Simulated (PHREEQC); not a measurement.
Part of a PHREEQC output (ion-association model, phreeqc.dat) (species under 1e-09 mol/kgw left out):

```
Initial solution 1.

-----------------------------Solution composition------------------------------

	Elements           Molality       Moles

	B                 1.500e-01   1.500e-01
	Cl                5.500e-05   5.500e-05
	Na                1.190e-04   1.190e-04
	P                 3.200e-05   3.200e-05

----------------------------Description of solution----------------------------

                                       pH  =   5.240      Charge balance
                                       pe  =   4.000
    Specific Conductance (µS/cm,  84°C)  = 34
                        Density (g/cm³)  =   0.97233
                               Volume (L)  =   1.03800
                        Activity of water  =   0.997
                 Ionic strength (mol/kgw)  =   1.253e-04
                       Mass of water (kg)  =   1.000e+00
                 Total alkalinity (eq/kg)  =   3.200e-05
                       Temperature (°C)  =  84.00
                  Electrical balance (eq)  =  -1.176e-15
 Percent error, 100*(Cat-|An|)/(Cat+|An|)  =  -0.00
                               Iterations  =   8
                                  Total H  = 1.114625e+02
                                  Total O  = 5.595634e+01

----------------------------Distribution of species----------------------------

                                               Log       Log       Log    mole V
   Species          Molality    Activity  Molality  Activity     Gamma  cm³/mol

   H+              5.841e-06   5.758e-06    -5.234    -5.240    -0.006      0.00
   OH-             5.395e-08   5.317e-08    -7.268    -7.274    -0.006     -4.90
   H2O             5.551e+01   9.974e-01     1.744    -0.001     0.000     18.59
B             1.500e-01
   H3BO3           1.500e-01   1.500e-01    -0.824    -0.824     0.000     41.86
   H2BO3-          3.737e-05   3.682e-05    -4.428    -4.434    -0.006     (0)
Cl            5.500e-05
   Cl-             5.500e-05   5.420e-05    -4.260    -4.266    -0.006     17.12
Na            1.190e-04
   Na+             1.190e-04   1.173e-04    -3.924    -3.931    -0.006      0.09
P             3.200e-05
   H2PO4-          3.149e-05   3.103e-05    -4.502    -4.508    -0.006     31.09
   HPO4-2          4.675e-07   4.410e-07    -6.330    -6.356    -0.025      2.08
   H3PO4           4.732e-08   4.732e-08    -7.325    -7.325     0.000     49.14

------------------------------Saturation indices-------------------------------

  Phase               SI** log IAP   log K(357 K,   1 atm)

  H2(g)           -18.72    -21.84   -3.12  H2
  H2O(g)           -0.27     -0.00    0.26  H2O
  Halite           -9.81     -8.20    1.61  NaCl
  O2(g)           -29.69    -32.80   -3.11  O2

**For a gas, SI = log10(fugacity). Fugacity = pressure * phi / 1 atm.
  For ideal gases, phi = 1.
```

Question: What share of the P does its main species hold, and what mean charge does dissolved P carry?

Answer: H2PO4- holds 98 % of the P; over all its species the charge per P is -1.01.

Precipitation was switched off in this run. Complexes and solids missing from the database can't appear. At this temperature some constants are extrapolated from 25 °C, and those without enthalpy data are left unchanged. Rows of some solids may be left out of the saturation table. The pe isn't typed and stays at its default of 4, so the indices of metals, sulfur and redox gases mean little. The printed conductance leaves out ions that have no diffusion coefficient in the database. Solids whose constants lack an enthalpy keep their 25 °C log K in the table.
